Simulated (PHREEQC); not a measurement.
Predominance of Fe at 40 °C: total Fe 4e-05 mol/kgw, in an inert sodium salt; pH is set by adding NaOH or an inert acid, and the ionic strength runs from 0.010 to 0.95 mol/kgw over the map. No CO2 enters from the air. The second axis is log10 of total P in mol/kgw; Fe is present as Fe(3), under 0.21 atm of O2. Solids allowed: Hematite, Strengite. Others were left out.  Each point names the form that holds most of the Fe.

Equilibrium calculation in PHREEQC: ion-association model, wateq4f.dat.

```
log total P | pH from 1 to 13 in steps of 0.75
  -1.2 | b b c a a a a a a a a a a a a a a
 -1.62 | b c c a a a a a a a a a a a a a a
 -2.03 | b c a a a a a a a a a a a a a a a
 -2.45 | b a a a a a a a a a a a a a a a a
 -2.87 | b a a a a a a a a a a a a a a a a
 -3.28 | b a a a a a a a a a a a a a a a a
  -3.7 | b a a a a a a a a a a a a a a a a
 -4.12 | d a a a a a a a a a a a a a a a a
 -4.53 | d a a a a a a a a a a a a a a a a
 -4.95 | d a a a a a a a a a a a a a a a a
 -5.37 | d a a a a a a a a a a a a a a a a
 -5.78 | a a a a a a a a a a a a a a a a a
  -6.2 | a a a a a a a a a a a a a a a a a
```

Key: a = Hematite (solid), b = FeH2PO4+2, c = Strengite (solid), d = Fe+3.

Phases and species missing from the database can't appear, and slow reactions may keep a real system off this map. H3PO4, which wateq4f.dat lacks, is added to it with the constant of phreeqc.dat. Away from 25 °C the constants follow the database's enthalpies or fits; those with neither stay at their 25 °C values.
